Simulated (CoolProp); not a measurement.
A simple Rankine cycle with isopentane: condensing at 323.15 K, boiler at 0.583 MPa, turbine inlet 499 K, turbine efficiency 0.75, pump efficiency 0.6, no recuperator. Each further row changes one setting.

Computed with CoolProp (reference Helmholtz-energy equation of state, Lemmon 2006). It is a short technical equation, of lower accuracy than the large ones.

```
case                             thermal efficiency (%)  net work (kJ/kg)  heat in (kJ/kg)  turbine exit temperature (K)  volume ratio over the turbine
-------------------------------  ----------------------  ----------------  ---------------  ----------------------------  -----------------------------
as stated                                           5.9              41.4              705                         479.7                           2.81
condensing temperature 315.15 K                     7.0        (withheld)       (withheld)                         475.5                           3.56
boiler pressure 0.408 MPa                    (withheld)        (withheld)              708                    (withheld)                           1.97
turbine efficiency 0.65                             5.1        (withheld)              705                         482.0                           2.82
```

Task: What belongs in the gaps?

Result: 
- condensing temperature 315.15 K, net work (kJ/kg): 51.0
- condensing temperature 315.15 K, heat in (kJ/kg): 724
- boiler pressure 0.408 MPa, thermal efficiency (%): 3.9
- boiler pressure 0.408 MPa, net work (kJ/kg): 27.8
- boiler pressure 0.408 MPa, turbine exit temperature (K): 486.5
- turbine efficiency 0.65, net work (kJ/kg): 35.7
